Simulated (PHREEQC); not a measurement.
**Acid mine or pickling water: an equilibrium model**

Synthetic water in mg/kgw, 25 °C, pH 3.04, pe 9: Na 77.2; K 34.2; Ca 587; Mg 14; Cl 409; S(6) as SO4 1650; Fe(3) 0.599; Al 92.3; Br 0.853; Li 0.13.

Na is adjusted to close the charge balance.
Valence states are taken as typed.

The numbers come from PHREEQC with the ion-association model, wateq4f.dat.

### Question
Give the saturation index SI = log(IAP/K) of Boehmite (AlOOH), Al(OH)3(a) (Al(OH)3), Jarosite-K (KFe3(SO4)2(OH)6), Gibbsite (Al(OH)3), Hematite (Fe2O3), before anything precipitates. Which could form?

### Answer
Boehmite -3.29; Al(OH)3(a) -5.50; Jarosite-K -1.16; Gibbsite -2.81; Hematite +8.45. Supersaturated: Hematite. (pH 3.04.)
